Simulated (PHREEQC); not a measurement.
Predominance of Mn at 25 °C: total Mn 0.002 mol/kgw, in an inert sodium salt; pH is set by adding NaOH or an inert acid, and the ionic strength runs from 0.011 to 0.15 mol/kgw over the map. No CO2 enters from the air. The second axis is pe, inside the stability field of water, with full redox equilibrium. Only these solids could form: Pyrochroite, Pyrolusite, Manganite, Hausmannite, Bixbyite.  Each point names the form that holds most of the Mn.

The numbers come from PHREEQC with the ion-association model, wateq4f.dat.

Question: At pe = 14, how does the predominant form change with pH (grid from 1 to 6, step 1)?

Answer: Mn+2 at pH 1 to 4; Pyrolusite (solid) at pH 5 to 6.

Question: At pe = -4, how does the predominant form change with pH (grid from 5 to 13, step 1)?

Answer: Mn+2 at pH 5 to 9; Pyrochroite (solid) at pH 10 to 11; Hausmannite (solid) at pH 12 to 13.

Phases and species missing from the database can't appear, and slow reactions may keep a real system off this map.
